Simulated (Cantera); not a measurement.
## Reactions in the system N-Nb-O

Standard-state values (1 bar) from the NASA 1993 polynomials, evaluated with Cantera. Values are per mole of reaction as written; species without (g) are pure solids or liquids, kept so even where they would boil at 1 bar. NbO: taken at fixed stoichiometry.

NbO + N2O(g) ⇌ NbO2 + 2 N(g)

| T (K) | ΔH° (kJ) | ΔS° (J/K) | ΔG° (kJ) | log10 K |
|---|---|---|---|---|
| 300 | 488.5 | 95.2 | 459.9 | -80.08 |
| 375 | 489.9 | 99.5 | 452.6 | -63.05 |
| 425 | 490.9 | 101.9 | 447.6 | -55.01 |
| 475 | 491.8 | 104.0 | 442.5 | -48.65 |
| 525 | 492.7 | 105.7 | 437.2 | -43.50 |
| 575 | 493.6 | 107.3 | 431.9 | -39.23 |
| 625 | 494.4 | 108.7 | 426.5 | -35.64 |
| 675 | 495.3 | 110.1 | 421.0 | -32.58 |
| 725 | 496.2 | 111.3 | 415.5 | -29.93 |
| 775 | 497.1 | 112.5 | 409.9 | -27.63 |
| 825 | 498.0 | 113.7 | 404.2 | -25.59 |
